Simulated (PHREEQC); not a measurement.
0.24 mol of Pyrite (FeS2) reacts with 1 kg of water holding 0.62 mmol/kgw CO2 at 25 °C by the database's rate law, with log area 1 (m² per mol), exponents 0.67, 0.5 (O2) and -0.11 (H+). Oxygen is held at 0.21 atm. No CO2 enters from the air. Nothing may precipitate in this run.

All values are PHREEQC results (ion-association model, phreeqc.dat), not measurements.

Task: Predict pH, dissolved Fe (mol/kgw) at time (s) = 502000, 7960000.

Result: 
```csv
time (s),pH,dissolved Fe (mol/kgw)
502000,3.24,0.000312
7960000,2.49,0.00402
```

Along this series the solution becomes supersaturated in solids that the run did not let form, among them Fe(OH)3(a).
